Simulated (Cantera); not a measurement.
An adiabatic, constant-pressure homogeneous reactor starts with 4.42 % C2H4, 20.1 % O2, 75.5 % N2, equivalence ratio 0.66, at 1775 K and 3.70 bar.

Cantera simulation using GRI-Mech 3.0 (53 species, 325 reactions); the numbers are that mechanism's predictions, not measurements. GRI-Mech 3.0 was tuned for natural gas; its chemistry of ethylene as a main component is partial and can be far from experiment.

Problem. Predict: time of steepest temperature rise; temperature at 0.600 s; equilibrium temperature; x(O2) at 0.600 s; x(NO) at 0.600 s; x(H2) at 0.600 s; x(HO2) at 0.600 s.

Solution. 
```json
{
 "time_of_steepest_temperature_rise": "4.47 µs",
 "temperature at 0.600 s": "2844 K",
 "equilibrium_temperature": "2844 K",
 "x(O2) at 0.600 s": "0.0626 (gas-phase equilibrium 0.0626)",
 "x(NO) at 0.600 s": "0.0206 (gas-phase equilibrium 0.0206)",
 "x(H2) at 0.600 s": "0.00389 (gas-phase equilibrium 0.00389)",
 "x(HO2) at 0.600 s": "1.49e-5 (gas-phase equilibrium 1.49e-5)"
}
```
